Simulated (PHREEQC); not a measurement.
Part of a PHREEQC output (ion-association model, phreeqc.dat) (species under 1e-09 mol/kgw left out):

```
Initial solution 1.

-----------------------------Solution composition------------------------------

	Elements           Molality       Moles

	C(4)              9.600e-03   9.600e-03
	K                 1.254e-01   1.254e-01
	N(5)              9.100e-02   9.100e-02
	P                 1.520e-02   1.520e-02

----------------------------Description of solution----------------------------

                                       pH  =   7.093      Charge balance
                                       pe  =   4.000
    Specific Conductance (µS/cm,  56°C)  = 24638
                        Density (g/cm³)  =   0.99304
                               Volume (L)  =   1.01967
                        Activity of water  =   0.996
                 Ionic strength (mol/kgw)  =   1.345e-01
                       Mass of water (kg)  =   1.000e+00
                 Total alkalinity (eq/kg)  =   1.920e-02
                       Total CO2 (mol/kg)  =   9.600e-03
                       Temperature (°C)  =  56.00
                  Electrical balance (eq)  =   2.048e-13
 Percent error, 100*(Cat-|An|)/(Cat+|An|)  =   0.00
                               Iterations  =   7
                                  Total H  = 1.110409e+02
                                  Total O  = 5.586783e+01

----------------------------Distribution of species----------------------------

                                               Log       Log       Log    mole V
   Species          Molality    Activity  Molality  Activity     Gamma  cm³/mol

   OH-             1.316e-06   9.556e-07    -5.881    -6.020    -0.139     -3.30
   H+              1.003e-07   8.071e-08    -6.999    -7.093    -0.094      0.00
   H2O             5.551e+01   9.959e-01     1.744    -0.002     0.000     18.29
C(4)          9.600e-03
   HCO3-           8.591e-03   6.524e-03    -2.066    -2.185    -0.120     26.43
   CO2             9.920e-04   1.023e-03    -3.003    -2.990     0.013     35.97
   CO3-2           1.704e-05   5.668e-06    -4.769    -5.247    -0.478     -4.21
   (CO2)2          4.393e-08   4.531e-08    -7.357    -7.344     0.013     71.95
K             1.254e-01
   K+              1.247e-01   9.094e-02    -0.904    -1.041    -0.137     10.00
   KHPO4-          7.386e-04   5.609e-04    -3.132    -3.251    -0.120     37.01
N(5)          9.100e-02
   NO3-            9.100e-02   6.514e-02    -1.041    -1.186    -0.145     31.81
P             1.520e-02
   HPO4-2          9.834e-03   3.163e-03    -2.007    -2.500    -0.493      6.69
   H2PO4-          4.627e-03   3.513e-03    -2.335    -2.454    -0.120     32.96
   KHPO4-          7.386e-04   5.609e-04    -3.132    -3.251    -0.120     37.01
   PO4-3           4.901e-07   3.097e-08    -6.310    -7.509    -1.199    -23.24
   H3PO4           5.657e-08   5.835e-08    -7.247    -7.234     0.013     48.57

------------------------------Saturation indices-------------------------------

  Phase               SI** log IAP   log K(329 K,   1 atm)

  CO2(g)           -1.23     -2.99   -1.76  CO2
  H2(g)           -22.32    -25.46   -3.14  H2
  H2O(g)           -0.79     -0.00    0.79  H2O
  O2(g)           -29.35    -32.41   -3.05  O2

**For a gas, SI = log10(fugacity). Fugacity = pressure * phi / 1 atm.
  For ideal gases, phi = 1.
```

Q: What share of the P does its main species hold, and what mean charge does dissolved P carry?

A: HPO4-2 holds 65 % of the P; over all its species the charge per P is -1.65.

Precipitation was switched off in this run. Species that the database lacks are ignored. Constants without temperature data keep their 25 °C values here. Rows of some solids may be left out of the saturation table. The pe isn't typed and stays at its default of 4, so the indices of metals, sulfur and redox gases mean little. Solids whose constants lack an enthalpy keep their 25 °C log K in the table.
